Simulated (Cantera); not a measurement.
A perfectly stirred reactor is fed with C2H6 : O2 : N2 = 0.0037 : 0.022 : 1 (molar parts), equivalence ratio 0.59, at 3.10 bar; it is held at 1000 K, and followed from long to short residence time.

Model: GRI-Mech 3.0 (53 species, 325 reactions), integrated in Cantera.

Question: Predict: x(C2H6) at τ = 1.90 s; x(O2) at τ = 1.90 s; x(OH) at τ = 1.90 s; x(CH2O) at τ = 1.90 s; x(C2H6) at τ = 50.0 ms; x(O2) at τ = 50.0 ms; x(OH) at τ = 50.0 ms; x(CH2O) at τ = 50.0 ms.

Answer: 
- x(C2H6) at τ = 1.90 s = 4.80e-5
- x(O2) at τ = 1.90 s = 0.0103
- x(OH) at τ = 1.90 s = 1.73e-7
- x(CH2O) at τ = 1.90 s = 9.35e-6
- x(C2H6) at τ = 50.0 ms = 0.000994
- x(O2) at τ = 50.0 ms = 0.0181
- x(OH) at τ = 50.0 ms = 2.36e-7
- x(CH2O) at τ = 50.0 ms = 6.86e-5
